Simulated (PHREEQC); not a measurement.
PHREEQC input (ion-association model, phreeqc.dat):

```
SOLUTION 1
  temp 25
  units mol/kgw
  pH 7 charge
  Cl 0.00032
END
```

Output:

```
Initial solution 1.

-----------------------------Solution composition------------------------------

	Elements           Molality       Moles

	Cl                3.200e-04   3.200e-04

----------------------------Description of solution----------------------------

                                       pH  =   3.504      Charge balance
                                       pe  =   4.000
    Specific Conductance (µS/cm,  25°C)  = 134
                        Density (g/cm³)  =   0.99705
                               Volume (L)  =   1.00297
                        Activity of water  =   1.000
                 Ionic strength (mol/kgw)  =   3.200e-04
                       Mass of water (kg)  =   1.000e+00
                 Total alkalinity (eq/kg)  =  -3.200e-04
                       Temperature (°C)  =  25.00
                  Electrical balance (eq)  =   1.673e-14
 Percent error, 100*(Cat-|An|)/(Cat+|An|)  =   0.00
                               Iterations  =   7
                                  Total H  = 1.110128e+02
                                  Total O  = 5.550622e+01

----------------------------Distribution of species----------------------------

                                               Log       Log       Log    mole V
   Species          Molality    Activity  Molality  Activity     Gamma  cm³/mol

   H+              3.200e-04   3.137e-04    -3.495    -3.504    -0.009      0.00
   OH-             3.294e-11   3.227e-11   -10.482   -10.491    -0.009     -4.12
   H2O             5.551e+01   1.000e+00     1.744    -0.000     0.000     18.07
Cl            3.200e-04
   Cl-             3.200e-04   3.135e-04    -3.495    -3.504    -0.009     18.06
H(0)          1.393e-18
   H2              6.965e-19   6.966e-19   -18.157   -18.157     0.000     28.61
O(0)          0.000e+00
   O2              0.000e+00   0.000e+00   -56.066   -56.066     0.000     30.40

------------------------------Saturation indices-------------------------------

  Phase               SI** log IAP   log K(298 K,   1 atm)

  H2(g)           -15.06    -18.16   -3.10  H2
  H2O(g)           -1.50     -0.00    1.50  H2O
  O2(g)           -53.17    -56.07   -2.89  O2

**For a gas, SI = log10(fugacity). Fugacity = pressure * phi / 1 atm.
  For ideal gases, phi = 1.
```

This is a speciation only: nothing precipitates in the calculation. Complexes and solids missing from the database can't appear. Rows of some solids may be left out of the saturation table. The pe isn't typed and stays at its default of 4, so the indices of metals, sulfur and redox gases mean little.
